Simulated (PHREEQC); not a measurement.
## Brine: an equilibrium model

A solution holds 0.56 mol Na2CO3, 0.02 mol K2SO4 and 7.5e-05 mol H4SiO4 per kg of water, at 25 °C. Closed to the air; pH follows from the charge balance.

Equilibrium calculation in PHREEQC: Pitzer model, pitzer.dat.

Task: Give the saturation index SI = log(IAP/K) of Mirabilite (Na2SO4:10H2O), Thenardite (Na2SO4), Natron (Na2CO3:10H2O), before anything precipitates. Which could form?

Result: Mirabilite -2.21; Thenardite -3.05; Natron -1.08. All of them are undersaturated. (pH 11.59.)

In brines, pH and single-ion activities rest on the MacInnes convention.
